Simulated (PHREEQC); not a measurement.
Part of a PHREEQC output (ion-association model, wateq4f.dat) (species under 1e-09 mol/kgw left out):

```
Initial solution 1.

-----------------------------Solution composition------------------------------

	Elements           Molality       Moles

	Ca                2.900e-04   2.900e-04
	Cl                1.780e-03   1.780e-03
	Na                1.200e-03   1.200e-03
	S(6)              1.200e-01   1.200e-01
	Zn                1.200e-01   1.200e-01

----------------------------Description of solution----------------------------

                                       pH  =   5.507      Charge balance
                                       pe  =   4.000
                        Activity of water  =   0.997
                 Ionic strength (mol/kgw)  =   2.324e-01
                       Mass of water (kg)  =   1.000e+00
                 Total alkalinity (eq/kg)  =   1.571e-14
                       Temperature (°C)  =  25.00
                  Electrical balance (eq)  =   1.377e-09
 Percent error, 100*(Cat-|An|)/(Cat+|An|)  =   0.00
                               Iterations  =   7
                                  Total H  = 1.110125e+02
                                  Total O  = 5.598623e+01

----------------------------Distribution of species----------------------------

                                               Log       Log       Log    mole V
   Species          Molality    Activity  Molality  Activity     Gamma  cm³/mol

   H+              3.929e-06   3.111e-06    -5.406    -5.507    -0.101      0.00
   OH-             4.618e-09   3.208e-09    -8.336    -8.494    -0.158     (0)
   H2O             5.551e+01   9.972e-01     1.744    -0.001     0.000     18.07
Ca            2.900e-04
   Ca+2            1.727e-04   5.329e-05    -3.763    -4.273    -0.511     (0)
   CaSO4           1.173e-04   1.238e-04    -3.931    -3.907     0.023     (0)
   CaHSO4+         3.046e-09   2.256e-09    -8.516    -8.647    -0.130     (0)
Cl            1.780e-03
   Cl-             1.698e-03   1.189e-03    -2.770    -2.925    -0.155     (0)
   ZnCl+           8.175e-05   5.781e-05    -4.088    -4.238    -0.151     (0)
   ZnOHCl          2.161e-07   2.279e-07    -6.665    -6.642     0.023     (0)
   ZnCl2           6.822e-08   7.197e-08    -7.166    -7.143     0.023     (0)
Na            1.200e-03
   Na+             1.134e-03   8.346e-04    -2.945    -3.079    -0.133     (0)
   NaSO4-          6.608e-05   4.870e-05    -4.180    -4.312    -0.133     (0)
S(6)          1.200e-01
   ZnSO4           4.673e-02   4.930e-02    -1.330    -1.307     0.023     (0)
   SO4-2           4.209e-02   1.164e-02    -1.376    -1.934    -0.558     (0)
   Zn(SO4)2-2      1.550e-02   4.665e-03    -1.810    -2.331    -0.521     (0)
   CaSO4           1.173e-04   1.238e-04    -3.931    -3.907     0.023     (0)
   NaSO4-          6.608e-05   4.870e-05    -4.180    -4.312    -0.133     (0)
   HSO4-           4.902e-06   3.522e-06    -5.310    -5.453    -0.144     (0)
   CaHSO4+         3.046e-09   2.256e-09    -8.516    -8.647    -0.130     (0)
Zn            1.200e-01
   Zn+2            5.769e-02   1.806e-02    -1.239    -1.743    -0.504     (0)
   ZnSO4           4.673e-02   4.930e-02    -1.330    -1.307     0.023     (0)
   Zn(SO4)2-2      1.550e-02   4.665e-03    -1.810    -2.331    -0.521     (0)
   ZnCl+           8.175e-05   5.781e-05    -4.088    -4.238    -0.151     (0)
   ZnOH+           8.569e-06   6.347e-06    -5.067    -5.197    -0.130     (0)
   ZnOHCl          2.161e-07   2.279e-07    -6.665    -6.642     0.023     (0)
   ZnCl2           6.822e-08   7.197e-08    -7.166    -7.143     0.023     (0)
   Zn(OH)2         2.214e-08   2.336e-08    -7.655    -7.632     0.023     (0)

------------------------------Saturation indices-------------------------------

  Phase               SI** log IAP   log K(298 K,   1 atm)

  Bianchite        -1.92     -3.68   -1.76  ZnSO4:6H2O
  Goslarite        -1.73     -3.69   -1.96  ZnSO4:7H2O
  Gypsum           -1.63     -6.21   -4.58  CaSO4:2H2O
  H2(g)           -19.01    -22.16   -3.15  H2
  H2O(g)           -1.51     -0.00    1.51  H2O
  Halite           -7.59     -6.00    1.58  NaCl
  Mirabilite       -6.99     -8.10   -1.11  Na2SO4:10H2O
  O2(g)           -45.16    -48.05   -2.89  O2
  Portlandite     -16.06      6.74   22.80  Ca(OH)2
  Thenardite       -7.91     -8.09   -0.18  Na2SO4
  Zincite(c)       -1.87      9.27   11.14  ZnO
  Zincosite        -6.69     -3.68    3.01  ZnSO4
  Zn(OH)2-a        -3.18      9.27   12.45  Zn(OH)2
  Zn(OH)2-b        -2.48      9.27   11.75  Zn(OH)2
  Zn(OH)2-c        -2.93      9.27   12.20  Zn(OH)2
  Zn(OH)2-e        -2.23      9.27   11.50  Zn(OH)2
  Zn(OH)2-g        -2.44      9.27   11.71  Zn(OH)2
  Zn2(OH)2SO4      -1.91      5.59    7.50  Zn2(OH)2SO4
  Zn2(OH)3Cl       -5.09     10.11   15.20  Zn2(OH)3Cl
  Zn3O(SO4)2      -17.10      1.92   19.02  ZnO:2ZnSO4
  Zn4(OH)6SO4      -4.27     24.13   28.40  Zn4(OH)6SO4
  Zn5(OH)8Cl2      -9.02     29.48   38.50  Zn5(OH)8Cl2
  ZnCl2           -14.62     -7.59    7.03  ZnCl2
  ZnMetal         -35.50     -9.74   25.76  Zn
  ZnO(a)           -2.04      9.27   11.31  ZnO
  ZnSO4:H2O        -3.11     -3.68   -0.57  ZnSO4:H2O

**For a gas, SI = log10(fugacity). Fugacity = pressure * phi / 1 atm.
  For ideal gases, phi = 1.
```

### Question
What share of the S does its main species hold, and what mean charge does dissolved S carry?

### Answer
ZnSO4 holds 39 % of the S; over all its species the charge per S is -0.96.

This is a speciation only: nothing precipitates in the calculation. Complexes and solids missing from the database can't appear. Rows of some solids may be left out of the saturation table. The pe isn't typed and stays at its default of 4, so the indices of metals, sulfur and redox gases mean little.
